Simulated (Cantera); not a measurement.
## Equilibrium for carbon deposition, reforming and gasification: C + CO₂ + N₂

A closed system holds: 1 mol C, 2.3 mol CO₂, 0.96 mol N₂, at 1.00 Torr.

Equilibrium computed with Cantera from the NASA thermochemical tables; the gas is ideal and each condensed phase is pure. Candidate condensed phases: C; 24 gas species. The numbers say what is thermodynamically allowed, not how fast it happens.

| T (K) | x CO | x CO₂ | x N₂ | x O | x O₂ | x NO | x N | x NO₂ |
|---|---|---|---|---|---|---|---|---|
| 1723 | 0.469 | 0.305 | 0.225 | 2.48e-6 | 2.53e-6 | 5.87e-6 | 1.14e-10 | 2.22e-12 |
| 1798 | 0.470 | 0.305 | 0.225 | 1.17e-5 | 1.29e-5 | 1.73e-5 | 4.59e-10 | 1.25e-11 |
| 1873 | 0.470 | 0.305 | 0.225 | 4.90e-5 | 5.72e-5 | 4.65e-5 | 1.66e-9 | 6.11e-11 |
| 1948 | 0.470 | 0.304 | 0.225 | 0.000183 | 0.000225 | 0.000116 | 5.43e-9 | 2.63e-10 |
| 2023 | 0.471 | 0.302 | 0.225 | 0.000613 | 0.000789 | 0.000267 | 1.63e-8 | 9.98e-10 |
| 2098 | 0.475 | 0.296 | 0.224 | 0.00185 | 0.00244 | 0.000569 | 4.51e-8 | 3.32e-9 |
| 2173 | 0.483 | 0.283 | 0.222 | 0.00498 | 0.00641 | 0.00110 | 1.16e-7 | 9.33e-9 |
| 2248 | 0.498 | 0.256 | 0.218 | 0.0117 | 0.0137 | 0.00189 | 2.80e-7 | 2.12e-8 |
| 2323 | 0.520 | 0.217 | 0.213 | 0.0238 | 0.0234 | 0.00286 | 6.33e-7 | 3.81e-8 |
x: gas mole fraction; nothing condenses.

From 1723 K to 2323 K nothing is condensed. The main C-bearing gas is CO throughout.
